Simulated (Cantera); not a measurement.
A Cantera script and its output.

```python
import numpy as np
import cantera as ct

gas = ct.Solution("gri30.yaml")
gas.TPX = 600, 320000, {'C2H6': 1, 'O2': 4.27, 'N2': 16}
flame = ct.FreeFlame(gas, width=0.018)
flame.set_refine_criteria(ratio=3, slope=0.08, curve=0.16)
flame.transport_model = "mixture-averaged"
flame.solve(loglevel=0, auto=True)
z, T = flame.grid, flame.T
thick = (T[-1] - T[0]) / np.gradient(T, z).max()
show = ['C2H6', 'O2', 'CH3', 'H2O', 'N2O', 'NO']
print(f"laminar burning velocity  {flame.velocity[0] * 100:.3f} cm/s")
print(f"burnt temperature         {T[-1]:.1f} K")
print(f"thermal thickness         {thick * 1e3:.4f} mm")
print(f"grid points               {len(z)}")
z0 = z[flame.heat_release_rate.argmax()]
print(f"{'z/mm':>9s}{'T/K':>9s}{'u/(m/s)':>9s}" + "".join(f"{s:>11s}" for s in show))
rows = []
for k in (-3, -2, -1.5, -1, -0.5, -0.25, 0, 0.25, 0.5, 1, 2, 4, 8):
    zz = z0 + k * thick
    rows.append([k * thick, np.interp(zz, z, T), np.interp(zz, z, flame.velocity),
                 *(np.interp(zz, z, flame.X[gas.species_index(s)]) for s in show)])
    print(f"{rows[-1][0] * 1e3:9.3f}{rows[-1][1]:9.1f}{rows[-1][2]:9.3f}" + "".join(f"{x:11.3e}" for x in rows[-1][3:]))
```

Result:

```
laminar burning velocity  90.780 cm/s
burnt temperature         2287.3 K
thermal thickness         0.1222 mm
grid points               143
     z/mm      T/K  u/(m/s)       C2H6         O2        CH3        H2O        N2O         NO
   -0.367    600.6    0.910  4.697e-02  2.005e-01  5.660e-11  1.574e-04  1.475e-11  3.871e-10
   -0.244    603.7    0.915  4.688e-02  2.000e-01  4.020e-10  7.815e-04  1.069e-10  2.350e-09
   -0.183    613.2    0.931  4.668e-02  1.989e-01  2.607e-09  2.423e-03  5.043e-10  9.420e-09
   -0.122    666.0    1.017  4.545e-02  1.936e-01  7.438e-08  9.779e-03  3.782e-09  6.361e-08
   -0.061    977.5    1.519  3.382e-02  1.633e-01  5.427e-05  4.286e-02  3.868e-08  9.383e-07
   -0.031   1345.2    2.124  1.554e-02  1.262e-01  8.945e-04  7.611e-02  1.044e-07  2.981e-06
    0.000   1725.1    2.758  1.140e-03  8.355e-02  1.173e-03  1.080e-01  2.356e-07  6.345e-06
    0.031   1896.0    3.029  3.405e-06  5.946e-02  8.449e-05  1.207e-01  4.271e-07  1.086e-05
    0.061   1966.6    3.126  2.620e-09  5.052e-02  3.632e-06  1.235e-01  5.690e-07  1.485e-05
    0.122   2054.7    3.243  2.558e-14  4.420e-02  1.258e-08  1.253e-01  6.697e-07  2.101e-05
    0.244   2147.8    3.369  1.911e-20  4.000e-02  1.075e-12  1.289e-01  7.346e-07  3.063e-05
    0.489   2222.8    3.471  2.178e-27  3.723e-02  1.354e-15  1.329e-01  7.613e-07  4.493e-05
    0.978   2267.2    3.530  2.916e-29  3.560e-02  4.347e-17  1.353e-01  6.660e-07  6.426e-05
```

Model: GRI-Mech 3.0 (53 species, 325 reactions), integrated in Cantera. Burning velocities carry a grid error of a few per cent, more on coarse grids.
